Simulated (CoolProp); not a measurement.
The fluid at 298.15 K and 13.1 MPa flows at 0.061 m/s in a round tube of 12.7 mm bore and 45 µm roughness, fully developed (64/Re and Nu = 3.66 if laminar; Colebrook and Gnielinski if turbulent). The same conditions are run with several fluids, on thermodynamics alone (safety and materials aside).

Model: reference Helmholtz-energy equation of state of each fluid (R1234ze(E): Thol 2016; CH2F2 (R32): Tillner-Roth 1997; ethane: Bücker 2006; m-xylene: Zhou 2012), in CoolProp.

**Question.** Rank R1234ze(E), CH2F2 (R32), ethane, m-xylene by Reynolds number, highest first.

**Answer.** CH2F2 (R32) (5850), ethane (5260), R1234ze(E) (4000), m-xylene (1050)

```tsv
fluid	Darcy friction factor	pressure drop (Pa/m)	heat-transfer coefficient (W/(m² K))	mass flow (kg/h)
R1234ze(E)	0.0434	7.72	170	33.8
CH2F2 (R32)	0.0398	5.93	331	28.3
ethane	0.0407	2.39	207	11.1
m-xylene	0.0612	7.79	38.6	24.2
```

Transport values come from each fluid's own correlations; those of R1234ze(E), CH2F2 (R32) are estimates that may be off by 10 % or more.
